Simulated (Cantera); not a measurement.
Cantera run:

```python
import numpy as np
import cantera as ct

gas_names = """
    C CCL CCL2 CCL3 CCL4 CH CHCL CHCL3 CH2 CH2CL2 CH3 CH3CL CH4 C2 C2CL2 C2CL4 C2CL6 C2H C2HCL
    C2H2,acetylene C2H2,vinylidene C2H3,vinyl C2H4 C2H5 C2H6 C3 C3H3,propargyl C3H4,allene C3H4,propyne
    C3H4,cyclo- C3H5,allyl C3H6,propylene C3H6,cyclo- C3H7,n-propyl C3H7,i-propyl C3H8 C4 C4H2
    C4H4,1,3-cyclo- C4H6,butadiene C4H6,2-butyne C4H6,cyclo- C4H8,1-butene C4H8,cis2-buten
    C4H8,tr2-butene C4H8,isobutene C4H8,cyclo- C4H9,n-butyl C4H9,i-butyl C4H9,s-butyl C4H9,t-butyl
    C4H10,isobutane C4H10,n-butane C5 C5H6,1,3cyclo- C5H8,cyclo- C5H10,1-pentene C5H10,cyclo-
    C5H11,pentyl C5H11,t-pentyl C5H12,n-pentane C5H12,i-pentane CH3C(CH3)2CH3 C6H2 C6H5,phenyl C6H6
    C6H10,cyclo- C6H12,1-hexene C6H12,cyclo- C6H13,n-hexyl C7H7,benzyl C7H8 C7H14,1-heptene
    C7H15,n-heptyl C7H16,n-heptane C8H8,styrene C8H10,ethylbenz C8H16,1-octene C8H17,n-octyl
    C8H18,isooctane C8H18,n-octane C9H19,n-nonyl C10H8,naphthale C10H21,n-decyl C12H9,o-bipheny
    C12H10,bipheny CL CL2 H HCL H2 Si SiC SiC2 SiC4H12 SiCL SiCL2 SiCL3 SiCL4 SiH SiHCL3 SiH2 SiH2CL2
    SiH3 SiH3CL SiH4 Si2 Si2C Si3
""".split()
cond_names = """
    C(gr) C6H6(L) C7H8(L) C8H18(L),n-octa Si(cr) Si(L) SiC(b)
""".split()


def load(file, names, dense=False):
    # The tables refer to 1 bar. Condensed volumes are neglected.
    table = {s.name: s for s in ct.Species.list_from_file(file)}
    out = []
    for n in names:
        d = dict(table[n].input_data)
        d["thermo"] = dict(d["thermo"], **{"reference-pressure": 1e5})
        if dense:
            d["equation-of-state"] = {"model": "constant-volume", "density": "1e6 g/cm^3"}
        out.append(ct.Species.from_dict(d))
    return out


gas = ct.Solution(thermo="ideal-gas", species=load("nasa_gas.yaml", gas_names))
cond = {s.name: ct.Solution(thermo="fixed-stoichiometry", species=[s], name=s.name)
        for s in load("nasa_condensed.yaml", cond_names, dense=True)}
atoms = {
    'SiH2Cl2': {'Si': 1, 'H': 2, 'CL': 2},
    'C2H4': {'C': 2, 'H': 4},
    'H2': {'H': 2},
}
top_T = {'C(gr)': 4500, 'SiC(b)': 3050}  # K; cautious upper limits of use, not melting points


def equilibrate(T, P, feed):
    n = {}
    for name, mol in feed.items():
        for a, k in atoms[name].items():
            n[a] = n.get(a, 0.0) + k * mol
    gas.TPX = T, P, n
    mass = sum(n.values()) * gas.mean_molecular_weight
    gas.equilibrate("TP")
    valid = [c for c in cond.values() if c.min_temp <= T <= top_T.get(c.name, c.max_temp)]
    mix = ct.Mixture([(gas, mass / gas.mean_molecular_weight)] + [(c, 0.0) for c in valid])
    mix.T, mix.P = T, P
    mix.equilibrate("TP", solver="vcs", rtol=1e-11, max_steps=5000)
    return mix


results = []
feed = {'SiH2Cl2': 1, 'C2H4': 0.13, 'H2': 28}  # mol
T = 2050  # K
P = 14000  # Pa
mix = equilibrate(T, P, feed)
results.append((T, P, feed, dict(zip(mix.species_names, mix.species_moles))))
x = sorted(zip(gas.X, gas.species_names), reverse=True)
print(f"T = {T:g} K  P = {P:g} Pa  gas = {mix.phase_moles(0):.4g} mol")
print("   x: " + "  ".join(f"{s} {v:.3e}" for v, s in x if v > 1e-06))
print("   condensed (mol): " + ("  ".join(f"{mix.phase(i).name} {mix.phase_moles(i):.4g}"
      for i in range(1, mix.n_phases) if mix.phase_moles(i) > 1e-12) or "none"))
```

It prints:

```
T = 2050 K  P = 14000 Pa  gas = 30.38 mol
   x: H2 9.341e-01  HCL 5.211e-02  SiCL2 6.574e-03  H 5.860e-03  Si 5.520e-04  SiCL 2.617e-04  CL 2.420e-04  SiH2 1.309e-04  SiH 1.208e-04  SiCL3 2.567e-05  Si2C 1.859e-05  Si2 6.435e-06  C2H2,acetylene 4.276e-06  CH4 2.992e-06  Si3 1.347e-06  SiH2CL2 1.244e-06
   condensed (mol): Si(L) 0.5064  SiC(b) 0.2591
```

Equilibrium computed with Cantera from the NASA thermochemical tables; the gas is ideal and each condensed phase is pure. Mutual solubility and eutectic melting of coexisting phases are not modelled. The tables' values for SiCl, SiCl3 are old estimates; treat these amounts as uncertain. Gases not in the tables: Si2H6 and higher silanes.
